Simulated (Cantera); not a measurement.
Charge: 1 mol CO2, 0.058 mol SO2, 1.4 mol H2, held at 0.0133 bar.

Equilibrium computed with Cantera from the NASA thermochemical tables; the gas is ideal and each condensed phase is pure. Candidate condensed phases: C, C6H6, C7H8, C8H18, H2O, H2SO4, S; 123 gas species. Gases not in the tables: S3 to S7. Kinetics and transport are ignored. All values below are at 1100 K.

Base state: H2 0.292, H2O 0.268, CO 0.219, CO2 0.197, H2S 0.0232, COS 0.000549, S2 0.000184, SH 1.36e-5 (mole fractions); condensed: gas only.

What changes in the equilibrium state with this change: CO2 replaced by NF3?


| species | before | after |
|---|---|---|
| HF | 0 | 0.828 |
| N2 | 0 | 0.148 |
| SO2F2 | 0 | 0.0113 |
| H2 | 0.292 | <1e-9 |
| H2O | 0.268 | <1e-9 |
| CO | 0.219 | 0 |
| CO2 | 0.197 | 0 |
| H2S | 0.0232 | <1e-9 |
| O2 | <1e-9 | 0.00587 |
| SF6 | 0 | 0.00584 |
| F | 0 | 0.00141 |
| COS | 0.000549 | 0 |
| S2 | 0.000184 | <1e-9 |
The tables' values for SOF2 are old estimates; treat these amounts as uncertain.
